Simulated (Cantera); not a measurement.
Charge: 1 mol c-C4F8, a varied amount of Si, at 3048 K and 0.133 bar.

Points: n(Si) (mol) = 0.0092, 0.012, 0.014, 0.018, 0.022, 0.028, 0.035, 0.043, 0.054, 0.067, 0.084, 0.1.

Cantera's Mixture.equilibrate('TP', solver="vcs", rtol=1e-11, max_steps=5000) on the NASA tables stopped like this:

```
ERROR: FAILURE its = 5001!

*******************************************************************************
CanteraError thrown by MultiPhase::equilibrate:
VCS solver failed. Return code: -1
*******************************************************************************
```

Problem. What got this run through?

Solution. This is not unique; one that fits is The failure is numerical, not chemical. The same input converged with solver="gibbs", rtol=1e-10, max_steps=50000, and the result passed a check of the equilibrium conditions:
```
T = 3048 K  P = 13332.2 Pa  n(Si) = 0.0092 mol  gas = 6.289 mol
   x: F 6.433e-01  CF2 2.643e-01  CF 8.208e-02  C3 3.871e-03  CF3 2.695e-03  SiF4 1.329e-03  CF4 9.946e-04  C 5.959e-04  C2 3.970e-04  C2F2 1.696e-04  SiF3 1.320e-04
   condensed (mol): C(gr) 1.712
T = 3048 K  P = 13332.2 Pa  n(Si) = 0.012 mol  gas = 6.283 mol
   x: F 6.431e-01  CF2 2.641e-01  CF 8.205e-02  C3 3.871e-03  CF3 2.692e-03  SiF4 1.735e-03  CF4 9.932e-04  C 5.959e-04  C2 3.970e-04  SiF3 1.724e-04  C2F2 1.695e-04
   condensed (mol): C(gr) 1.715
T = 3048 K  P = 13332.2 Pa  n(Si) = 0.014 mol  gas = 6.279 mol
   x: F 6.429e-01  CF2 2.640e-01  CF 8.203e-02  C3 3.871e-03  CF3 2.690e-03  SiF4 2.025e-03  CF4 9.922e-04  C 5.959e-04  C2 3.970e-04  SiF3 2.013e-04  C2F2 1.694e-04
   condensed (mol): C(gr) 1.717
T = 3048 K  P = 13332.2 Pa  n(Si) = 0.018 mol  gas = 6.271 mol
   x: F 6.426e-01  CF2 2.637e-01  CF 8.199e-02  C3 3.871e-03  CF3 2.686e-03  SiF4 2.607e-03  CF4 9.902e-04  C 5.959e-04  C2 3.970e-04  SiF3 2.592e-04  C2F2 1.692e-04
   condensed (mol): C(gr) 1.722
T = 3048 K  P = 13332.2 Pa  n(Si) = 0.022 mol  gas = 6.264 mol
   x: F 6.423e-01  CF2 2.635e-01  CF 8.195e-02  C3 3.871e-03  SiF4 3.190e-03  CF3 2.682e-03  CF4 9.882e-04  C 5.959e-04  C2 3.970e-04  SiF3 3.173e-04  C2F2 1.691e-04
   condensed (mol): C(gr) 1.727
T = 3048 K  P = 13332.2 Pa  n(Si) = 0.028 mol  gas = 6.252 mol
   x: F 6.418e-01  CF2 2.631e-01  CF 8.189e-02  SiF4 4.068e-03  C3 3.871e-03  CF3 2.676e-03  CF4 9.852e-04  C 5.959e-04  SiF3 4.049e-04  C2 3.970e-04  C2F2 1.688e-04
   condensed (mol): C(gr) 1.734
T = 3048 K  P = 13332.2 Pa  n(Si) = 0.035 mol  gas = 6.238 mol
   x: F 6.412e-01  CF2 2.626e-01  CF 8.181e-02  SiF4 5.095e-03  C3 3.871e-03  CF3 2.669e-03  CF4 9.817e-04  C 5.959e-04  SiF3 5.077e-04  C2 3.970e-04  C2F2 1.685e-04
   condensed (mol): C(gr) 1.743
T = 3048 K  P = 13332.2 Pa  n(Si) = 0.043 mol  gas = 6.223 mol
   x: F 6.405e-01  CF2 2.620e-01  CF 8.173e-02  SiF4 6.275e-03  C3 3.871e-03  CF3 2.660e-03  CF4 9.776e-04  SiF3 6.259e-04  C 5.959e-04  C2 3.970e-04  C2F2 1.681e-04
   condensed (mol): C(gr) 1.752
T = 3048 K  P = 13332.2 Pa  n(Si) = 0.054 mol  gas = 6.201 mol
   x: F 6.396e-01  CF2 2.613e-01  CF 8.161e-02  SiF4 7.906e-03  C3 3.871e-03  CF3 2.649e-03  CF4 9.721e-04  SiF3 7.897e-04  C 5.959e-04  C2 3.970e-04  C2F2 1.677e-04
   condensed (mol): C(gr) 1.765
T = 3048 K  P = 13332.2 Pa  n(Si) = 0.067 mol  gas = 6.176 mol
   x: F 6.385e-01  CF2 2.604e-01  CF 8.147e-02  SiF4 9.848e-03  C3 3.871e-03  CF3 2.636e-03  SiF3 9.854e-04  CF4 9.654e-04  C 5.959e-04  C2 3.970e-04  C2F2 1.671e-04
   condensed (mol): C(gr) 1.781
T = 3048 K  P = 13332.2 Pa  n(Si) = 0.084 mol  gas = 6.143 mol
   x: F 6.371e-01  CF2 2.592e-01  CF 8.129e-02  SiF4 1.241e-02  C3 3.871e-03  CF3 2.618e-03  SiF3 1.245e-03  CF4 9.568e-04  C 5.959e-04  C2 3.970e-04  C2F2 1.663e-04
   condensed (mol): C(gr) 1.801
T = 3048 K  P = 13332.2 Pa  n(Si) = 0.1 mol  gas = 6.112 mol
   x: F 6.357e-01  CF2 2.581e-01  CF 8.111e-02  SiF4 1.485e-02  C3 3.871e-03  CF3 2.601e-03  SiF3 1.492e-03  CF4 9.485e-04  C 5.959e-04  C2 3.970e-04  C2F2 1.656e-04
   condensed (mol): C(gr) 1.821
```

The gas is ideal and each condensed phase is pure. The feed counts by its element totals alone. The tables' values for SiF3, SiF2 are old estimates; treat these amounts as uncertain. Gases not in the tables: C2F6 and larger saturated fluorocarbons.
